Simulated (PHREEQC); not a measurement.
PHREEQC input (ion-association model, wateq4f.dat):

```
SOLUTION 1
  temp 85
  units mmol/kgw
  pH 7 charge
  S(6) 14.6
  Ni 4.6
  Cl 5
  Na 5
  Fe(2) 10
END
```

Output (species under 1e-10 mol/kgw left out):

```
Initial solution 1.

-----------------------------Solution composition------------------------------

	Elements           Molality       Moles

	Cl                5.000e-03   5.000e-03
	Fe(2)             1.000e-02   1.000e-02
	Na                5.000e-03   5.000e-03
	Ni                4.600e-03   4.600e-03
	S(6)              1.460e-02   1.460e-02

----------------------------Description of solution----------------------------

                                       pH  =   5.417      Charge balance
                                       pe  =   4.000
                        Activity of water  =   0.999
                 Ionic strength (mol/kgw)  =   3.920e-02
                       Mass of water (kg)  =   1.000e+00
                 Total alkalinity (eq/kg)  =  -1.425e-15
                       Temperature (°C)  =  85.00
                  Electrical balance (eq)  =  -4.198e-14
 Percent error, 100*(Cat-|An|)/(Cat+|An|)  =  -0.00
                               Iterations  =   6
                                  Total H  = 1.110125e+02
                                  Total O  = 5.556463e+01

----------------------------Distribution of species----------------------------

                                               Log       Log       Log    mole V
   Species          Molality    Activity  Molality  Activity     Gamma  cm³/mol

   H+              4.514e-06   3.830e-06    -5.345    -5.417    -0.071      0.00
   OH-             9.776e-08   7.898e-08    -7.010    -7.102    -0.093     (0)
   H2O             5.551e+01   9.994e-01     1.744    -0.000     0.000     18.60
Cl            5.000e-03
   Cl-             4.965e-03   4.017e-03    -2.304    -2.396    -0.092     (0)
   FeCl+           1.767e-05   1.451e-05    -4.753    -4.838    -0.086     (0)
   NiCl+           1.664e-05   1.356e-05    -4.779    -4.868    -0.089     (0)
   NiCl2           1.960e-07   1.978e-07    -6.708    -6.704     0.004     (0)
Fe(2)         1.000e-02
   Fe+2            5.548e-03   2.617e-03    -2.256    -2.582    -0.326     (0)
   FeSO4           4.423e-03   4.464e-03    -2.354    -2.350     0.004     (0)
   FeCl+           1.767e-05   1.451e-05    -4.753    -4.838    -0.086     (0)
   FeOH+           1.099e-05   9.020e-06    -4.959    -5.045    -0.086     (0)
   FeHSO4+         2.617e-07   2.134e-07    -6.582    -6.671    -0.089     (0)
   Fe(OH)2         1.530e-09   1.544e-09    -8.815    -8.811     0.004     (0)
Na            5.000e-03
   Na+             4.872e-03   3.985e-03    -2.312    -2.400    -0.087     (0)
   NaSO4-          1.280e-04   1.055e-04    -3.893    -3.977    -0.084     (0)
Ni            4.600e-03
   Ni+2            3.044e-03   1.344e-03    -2.517    -2.871    -0.355     (0)
   NiSO4           1.536e-03   1.550e-03    -2.813    -2.810     0.004     (0)
   NiCl+           1.664e-05   1.356e-05    -4.779    -4.868    -0.089     (0)
   NiOH+           1.990e-06   1.622e-06    -5.701    -5.790    -0.089     (0)
   Ni(SO4)2-2      4.721e-07   2.085e-07    -6.326    -6.681    -0.355     (0)
   NiCl2           1.960e-07   1.978e-07    -6.708    -6.704     0.004     (0)
S(6)          1.460e-02
   SO4-2           8.503e-03   3.848e-03    -2.070    -2.415    -0.344     (0)
   FeSO4           4.423e-03   4.464e-03    -2.354    -2.350     0.004     (0)
   NiSO4           1.536e-03   1.550e-03    -2.813    -2.810     0.004     (0)
   NaSO4-          1.280e-04   1.055e-04    -3.893    -3.977    -0.084     (0)
   HSO4-           8.303e-06   6.782e-06    -5.081    -5.169    -0.088     (0)
   Ni(SO4)2-2      4.721e-07   2.085e-07    -6.326    -6.681    -0.355     (0)
   FeHSO4+         2.617e-07   2.134e-07    -6.582    -6.671    -0.089     (0)

------------------------------Saturation indices-------------------------------

  Phase               SI** log IAP   log K(358 K,   1 atm)

  Bunsenite        -1.55      7.96    9.51  NiO
  H2(g)           -18.83    -22.20   -3.37  H2
  H2O(g)           -0.22     -0.00    0.22  H2O
  Halite           -6.49     -4.80    1.69  NaCl
  Melanterite      -3.28     -5.00   -1.72  FeSO4:7H2O
  Mirabilite       -8.43     -7.22    1.22  Na2SO4:10H2O
  Morenosite       -3.29     -5.29   -2.00  NiSO4:7H2O
  Ni(OH)2          -6.58      7.96   14.54  Ni(OH)2
  Ni4(OH)6SO4     -13.40     18.60   32.00  Ni4(OH)6SO4
  O2(g)           -28.75    -31.86   -3.11  O2
  Retgersite       -3.38     -5.29   -1.90  NiSO4:6H2O
  Thenardite       -6.96     -7.21   -0.25  Na2SO4

**For a gas, SI = log10(fugacity). Fugacity = pressure * phi / 1 atm.
  For ideal gases, phi = 1.
```

Precipitation was switched off in this run. Complexes and solids missing from the database can't appear. Away from 25 °C the constants follow the database's enthalpies or fits; those with neither stay at their 25 °C values. Rows of some solids may be left out of the saturation table. The pe isn't typed and stays at its default of 4, so the indices of metals, sulfur and redox gases mean little. Solids whose constants lack an enthalpy keep their 25 °C log K in the table.
